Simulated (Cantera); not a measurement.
A perfectly stirred reactor is fed with C2H4 : O2 : N2 = 0.013 : 0.024 : 1 (molar parts), at 1000000 Pa; it is held at 1150 K, and followed from long to short residence time.

Detailed kinetics in Cantera: GRI-Mech 3.0 (53 species, 325 reactions). GRI-Mech 3.0 was tuned for natural gas; its chemistry of ethylene as a main component is partial and can be far from experiment. The temperature is held fixed by assumption; the heat of reaction is taken as removed at once.

x: mole fraction; the columns are a selection and need not sum to one.

| τ (s) | x C2H4 | x O2 | x C2H2 | x CH4 | x H2 | x CH3 |
|---|---|---|---|---|---|---|
| 7.7 | 0.000623 | 0.000207 | 0.000185 | 0.00188 | 0.00573 | ? |
| 2.2 | 0.000761 | 0.000382 | 0.000158 | 0.00160 | 0.00545 | ? |
| 0.63 | 0.000972 | 0.000709 | 0.000133 | 0.00132 | 0.00505 | ? |
| 0.18 | 0.00128 | 0.00131 | 0.000113 | 0.00106 | 0.00455 | ? |
| 0.052 | 0.00172 | 0.00233 | 0.000103 | 0.000844 | 0.00404 | ? |
| 0.015 | 0.00234 | 0.00394 | 0.000102 | 0.000676 | 0.00354 | ? |
| 0.0043 | 0.00328 | 0.00634 | 0.000109 | 0.000539 | 0.00304 | ? |
| 0.0012 | 0.00478 | 0.00983 | 0.000115 | 0.000398 | 0.00245 | ? |
| 0.00035 | 0.00702 | 0.0144 | 0.000104 | 0.000245 | 0.00167 | 1.66e-5 |
| 0.00010 | 0.00982 | 0.0193 | 6.13e-5 | 0.000104 | 0.000736 | 1.75e-5 |

**Question.** Complete the blanks.

**Answer.** 
- 7.7, x CH3: 6.30e-7
- 2.2, x CH3: 1.06e-6
- 0.63, x CH3: 1.75e-6
- 0.18, x CH3: 2.84e-6
- 0.052, x CH3: 4.47e-6
- 0.015, x CH3: 6.86e-6
- 0.0043, x CH3: 1.01e-5
- 0.0012, x CH3: 1.39e-5
